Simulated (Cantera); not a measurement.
Input (Python, Cantera):

```python
import numpy as np
import cantera as ct

gas = ct.Solution("gri30.yaml")
gas.TPX = 475, 1000000, {'CH3OH': 1, 'O2': 1.83, 'N2': 6.88, 'H2': 0.21}
inlet = ct.Reservoir(gas, clone=True)
gas.equilibrate("HP")  # start burning
reactor = ct.IdealGasConstPressureReactor(gas, energy="on", clone=False)
exhaust = ct.Reservoir(gas, clone=True)
tau = [0.021, 0.0096, 0.0043, 0.002, 0.00089, 0.0004, 0.00018, 8.3e-05, 3.8e-05, 1.7e-05][0]
for a, b in ((inlet, reactor), (reactor, exhaust)):
    ct.MassFlowController(a, b, mdot=lambda t: reactor.mass / tau)
net = ct.ReactorNet([reactor])
show = ['CH3OH', 'O2', 'C2H6', 'CH2O', 'CO2', 'C2H2', 'H2O2']

rows = []
print(f"{'tau/s':>10s}{'T/K':>9s}" + "".join(f"{s:>11s}" for s in show))
for tau in [0.021, 0.0096, 0.0043, 0.002, 0.00089, 0.0004, 0.00018, 8.3e-05, 3.8e-05, 1.7e-05]:
    net.initial_time = 0.0
    net.advance(30 * tau)
    before = gas.X
    net.advance(40 * tau)
    drift = np.max(np.abs(gas.X - before) / (gas.X + 1e-9))
    rows.append([gas.T, *gas[show].X, drift])
    print(f"{tau:10.3e}{gas.T:9.1f}" + "".join(f"{x:11.3e}" for x in gas[show].X))
```

Result:

```
     tau/s      T/K      CH3OH         O2       C2H6       CH2O        CO2       C2H2       H2O2
 2.100e-02   2263.1  6.886e-07  2.164e-02  1.069e-13  6.957e-07  9.459e-02  7.071e-12  4.098e-07
 9.600e-03   2261.8  1.450e-06  2.207e-02  4.206e-13  1.465e-06  9.435e-02  2.666e-11  4.282e-07
 4.300e-03   2257.6  3.043e-06  2.251e-02  1.481e-12  3.070e-06  9.385e-02  8.753e-11  4.613e-07
 2.000e-03   2249.2  5.948e-06  2.306e-02  3.973e-12  5.987e-06  9.297e-02  2.107e-10  5.190e-07
 8.900e-04   2233.5  1.154e-05  2.392e-02  8.753e-12  1.158e-05  9.140e-02  3.913e-10  6.265e-07
 4.000e-04   2209.2  2.131e-05  2.523e-02  1.623e-11  2.133e-05  8.898e-02  5.764e-10  7.999e-07
 1.800e-04   2174.1  3.846e-05  2.713e-02  3.239e-11  3.835e-05  8.552e-02  8.509e-10  1.060e-06
 8.300e-05   2127.5  6.838e-05  2.974e-02  8.917e-11  6.759e-05  8.089e-02  1.623e-09  1.420e-06
 3.800e-05   2064.9  1.274e-04  3.350e-02  3.960e-10  1.233e-04  7.442e-02  4.641e-09  1.946e-06
 1.700e-05   1973.0  2.779e-04  3.987e-02  3.052e-09  2.577e-04  6.387e-02  1.975e-08  2.879e-06
```

Detailed kinetics in Cantera: GRI-Mech 3.0 (53 species, 325 reactions). GRI-Mech 3.0 was tuned for natural gas; its chemistry of methanol as a main component is partial and can be far from experiment.
